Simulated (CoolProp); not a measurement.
The fluid at 293.15 K and 0.324 MPa is compressed adiabatically to 0.493 MPa with isentropic efficiency 0.9. The same conditions are run with several fluids, on thermodynamics alone (safety and materials aside).

Values from CoolProp's reference Helmholtz-energy equation of state of each fluid (propylene: Lemmon 2013; R1123: Akasaka 2020; hydrogen chloride: Thol 2018; fluoroethane (R161): Wu 2012; R507A: Lemmon 2003). Blends and air are pseudo-pure fits.

**Question.** Rank propylene, R1123, hydrogen chloride, fluoroethane (R161), R507A by work (kJ/kg), highest first.

**Answer.** hydrogen chloride (32.4), propylene (26.2), fluoroethane (R161) (22.9), R1123 (13.6), R507A (11.0)

```json
[
 {"fluid": "propylene", "final temperature (K)": "312.1", "final density (kg/m³)": "8.53"},
 {"fluid": "R1123", "final temperature (K)": "310.7", "final density (kg/m³)": "16.5"},
 {"fluid": "hydrogen chloride", "final temperature (K)": "334.4", "final density (kg/m³)": "6.60"},
 {"fluid": "fluoroethane (R161)", "final temperature (K)": "313.8", "final density (kg/m³)": "9.73"},
 {"fluid": "R507A", "final temperature (K)": "307.9", "final density (kg/m³)": "20.6"}
]
```
